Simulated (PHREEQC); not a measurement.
Part of a PHREEQC output (ion-association model, phreeqc.dat) (species under 1e-09 mol/kgw left out):

```
Initial solution 1.

-----------------------------Solution composition------------------------------

	Elements           Molality       Moles

	Cl                9.300e-02   9.300e-02
	K                 9.300e-02   9.300e-02
	Na                5.100e-05   5.100e-05
	P                 1.600e-03   1.600e-03

----------------------------Description of solution----------------------------

                                       pH  =   2.943      Charge balance
                                       pe  =   4.000
    Specific Conductance (µS/cm,  20°C)  = 10771
                        Density (g/cm³)  =   1.00269
                               Volume (L)  =   1.00439
                        Activity of water  =   0.997
                 Ionic strength (mol/kgw)  =   9.443e-02
                       Mass of water (kg)  =   1.000e+00
                 Total alkalinity (eq/kg)  =  -1.549e-03
                       Temperature (°C)  =  20.00
                  Electrical balance (eq)  =   5.793e-15
 Percent error, 100*(Cat-|An|)/(Cat+|An|)  =   0.00
                               Iterations  =  10
                                  Total H  = 1.110172e+02
                                  Total O  = 5.551262e+01

----------------------------Distribution of species----------------------------

                                               Log       Log       Log    mole V
   Species          Molality    Activity  Molality  Activity     Gamma  cm³/mol

   H+              1.375e-03   1.139e-03    -2.862    -2.943    -0.082      0.00
   H2O             5.551e+01   9.968e-01     1.744    -0.001     0.000     18.05
Cl            9.300e-02
   Cl-             9.300e-02   7.183e-02    -1.032    -1.144    -0.112     18.15
K             9.300e-02
   K+              9.300e-02   7.161e-02    -1.032    -1.145    -0.113      9.06
   KHPO4-          1.054e-08   8.360e-09    -7.977    -8.078    -0.101     38.84
Na            5.100e-05
   Na+             5.100e-05   4.029e-05    -4.292    -4.395    -0.102     -1.38
P             1.600e-03
   H2PO4-          1.425e-03   1.130e-03    -2.846    -2.947    -0.101     33.67
   H3PO4           1.746e-04   1.785e-04    -3.758    -3.748     0.009     47.12
   HPO4-2          1.551e-07   5.987e-08    -6.809    -7.223    -0.413      7.85
   KHPO4-          1.054e-08   8.360e-09    -7.977    -8.078    -0.101     38.84

------------------------------Saturation indices-------------------------------

  Phase               SI** log IAP   log K(293 K,   1 atm)

  H2(g)           -13.93    -17.01   -3.09  H2
  H2O(g)           -1.64     -0.00    1.63  H2O
  Halite           -7.10     -5.54    1.57  NaCl
  O2(g)           -57.14    -59.99   -2.85  O2
  Sylvite          -3.16     -2.29    0.87  KCl

**For a gas, SI = log10(fugacity). Fugacity = pressure * phi / 1 atm.
  For ideal gases, phi = 1.
```

Question: What share of the P does its main species hold, and what mean charge does dissolved P carry?

Answer: H2PO4- holds 89 % of the P; over all its species the charge per P is -0.89.

Precipitation was switched off in this run. Rows of some solids may be left out of the saturation table. The pe isn't typed and stays at its default of 4, so the indices of metals, sulfur and redox gases mean little.
